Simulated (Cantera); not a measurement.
Charge: 1 mol CH₃SiH₃, a varied amount of HCl, 600 mol H₂, held at 668 Torr.

These are equilibrium values from Cantera (NASA tables, ideal gas, pure condensed phases), not measurements of a reactor. Candidate condensed phases: C, C₆H₆, C₇H₈, C₈H₁₈, Si, SiC; 109 gas species. The feed counts by its element totals alone. Mutual solubility and eutectic melting of coexisting phases are not modelled. The tables' values for SiCl₃ are old estimates. Rates play no part.

Q: What condenses at these points (T in K, n(HCl) in mol): (1198, 0.62); (1423, 0.039); (973, 0.76); (1048, 0.18); (1273, 0.76)?

A: 
```tsv
T (K)	n(HCl) in mol	condensed phases	Si condensed (%)
1198	0.62	Si + SiC	99.6
1423	0.039	Si + SiC	99.9
973	0.76	SiC	95.8
1048	0.18	Si + SiC	99.8
1273	0.76	Si + SiC	99.6
```
